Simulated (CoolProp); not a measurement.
A single-stage vapour-compression cycle with the fluid: evaporating at 265.15 K (dew point), condensing at 292.15 K (bubble point), superheat 2 K, subcooling 8 K, compressor efficiency 0.8, no pressure losses. The same conditions are run with several fluids, on thermodynamics alone (safety and materials aside).

Values from CoolProp's reference Helmholtz-energy equation of state of each fluid (ammonia: Gao 2020; R1132(E): Akasaka 2024; R11: Jacobsen 1992; cis-2-butene: Lemmon 2005; CF3OCH3 (HFE-143m): Akasaka 2012; ethane: Bücker 2006).

Rank ammonia, R1132(E), R11, cis-2-butene, CF3OCH3 (HFE-143m), ethane by cooling COP, highest first.

R11 (7.58), cis-2-butene (7.54), CF3OCH3 (HFE-143m) (7.40), ammonia (7.23), R1132(E) (7.17), ethane (6.12)

```
fluid               pressure ratio  discharge temperature (K)  refrigerating effect (kJ/kg)  volumetric capacity (kJ/m³)
------------------  --------------  -------------------------  ----------------------------  ---------------------------
ammonia                       2.63                      346.8                          1210                         3080
R1132(E)                      2.24                      310.9                           230                         4730
R11                           3.03                      309.8                           177                          314
cis-2-butene                  2.77                      306.4                           387                          637
CF3OCH3 (HFE-143m)            2.51                      300.2                           179                         1660
ethane                        1.88                      309.3                           270                         9680
```
